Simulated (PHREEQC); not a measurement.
PHREEQC input (ion-association model, phreeqc.dat):

```
SOLUTION 1
  temp 29
  units mol/kgw
  pH 7 charge
  S(-2) 0.021
  Na 0.042
  P 0.0098
  K 0.0294
  B 0.00042
  F 0.00168
  N(-3) 0.00042
END
```

Output (species under 1e-08 mol/kgw left out):

```
Initial solution 1.

-----------------------------Solution composition------------------------------

	Elements           Molality       Moles

	B                 4.200e-04   4.200e-04
	F                 1.680e-03   1.680e-03
	K                 2.940e-02   2.940e-02
	N(-3)             4.200e-04   4.200e-04
	Na                4.200e-02   4.200e-02
	P                 9.800e-03   9.800e-03
	S(-2)             2.100e-02   2.100e-02

----------------------------Description of solution----------------------------

                                       pH  =  11.988      Charge balance
                                       pe  =   4.000
    Specific Conductance (µS/cm,  29°C)  = 9542
                        Density (g/cm³)  =   0.99961
                               Volume (L)  =   1.00449
                        Activity of water  =   0.998
                 Ionic strength (mol/kgw)  =   9.844e-02
                       Mass of water (kg)  =   1.000e+00
                 Total alkalinity (eq/kg)  =   6.034e-02
                       Temperature (°C)  =  29.00
                  Electrical balance (eq)  =  -2.810e-12
 Percent error, 100*(Cat-|An|)/(Cat+|An|)  =  -0.00
                               Iterations  =  12
                                  Total H  = 1.110514e+02
                                  Total O  = 5.556408e+01

----------------------------Distribution of species----------------------------

                                               Log       Log       Log    mole V
   Species          Molality    Activity  Molality  Activity     Gamma  cm³/mol

   OH-             1.740e-02   1.325e-02    -1.759    -1.878    -0.118     -3.59
   H2O             5.551e+01   9.979e-01     1.744    -0.001     0.000     18.09
B             4.200e-04
   H2BO3-          4.195e-04   3.275e-04    -3.377    -3.485    -0.107     (0)
   H3BO3           5.321e-07   5.443e-07    -6.274    -6.264     0.010     39.52
F             1.680e-03
   F-              1.657e-03   1.261e-03    -2.781    -2.899    -0.118     -1.01
   NaF             2.332e-05   2.385e-05    -4.632    -4.622     0.010      7.40
K             2.940e-02
   K+              2.933e-02   2.241e-02    -1.533    -1.650    -0.117      9.36
   KHPO4-          6.930e-05   5.461e-05    -4.159    -4.263    -0.103     38.23
N(-3)         4.200e-04
   NH3             4.192e-04   4.288e-04    -3.378    -3.368     0.010     24.56
   NH4+            7.861e-07   5.853e-07    -6.105    -6.233    -0.128     18.28
Na            4.200e-02
   Na+             4.188e-02   3.286e-02    -1.378    -1.483    -0.105     -0.90
   NaHPO4-         1.016e-04   8.008e-05    -3.993    -4.096    -0.103     40.89
   NaF             2.332e-05   2.385e-05    -4.632    -4.622     0.010      7.40
P             9.800e-03
   PO4-3           6.303e-03   5.932e-04    -2.200    -3.227    -1.026    -21.23
   HPO4-2          3.326e-03   1.250e-03    -2.478    -2.903    -0.425      7.67
   NaHPO4-         1.016e-04   8.008e-05    -3.993    -4.096    -0.103     40.89
   KHPO4-          6.930e-05   5.461e-05    -4.159    -4.263    -0.103     38.23
   H2PO4-          2.568e-08   2.024e-08    -7.590    -7.694    -0.103     33.51
S(-2)         2.100e-02
   HS-             1.601e-02   1.219e-02    -1.796    -1.914    -0.118     21.04
   S-2             4.995e-03   1.877e-03    -2.302    -2.727    -0.425     (0)
   H2S             9.539e-08   9.757e-08    -7.021    -7.011     0.010     37.18

------------------------------Saturation indices-------------------------------

  Phase               SI** log IAP   log K(302 K,   1 atm)

  H2(g)           -32.03    -35.14   -3.11  H2
  H2O(g)           -1.40     -0.00    1.40  H2O
  H2S(g)           -5.92    -13.90   -7.98  H2S
  NH3(g)           -5.08     -3.37    1.71  NH3
  O2(g)           -17.90    -20.82   -2.92  O2
  Sulfur           20.18     24.97    4.79  S

**For a gas, SI = log10(fugacity). Fugacity = pressure * phi / 1 atm.
  For ideal gases, phi = 1.
```

This is a speciation only: nothing precipitates in the calculation. With this much S-2 the pH rests on the database's HS-/S-2 constant; if that pK is higher, the solution is more alkaline. Real BF4- forms and hydrolyses slowly; the run takes it at equilibrium. The database's pK near 12.9 for HS-/S-2 is now thought far too low, so its S-2 is overstated. Rows of some solids may be left out of the saturation table. The pe isn't typed and stays at its default of 4, so the indices of metals, sulfur and redox gases mean little.
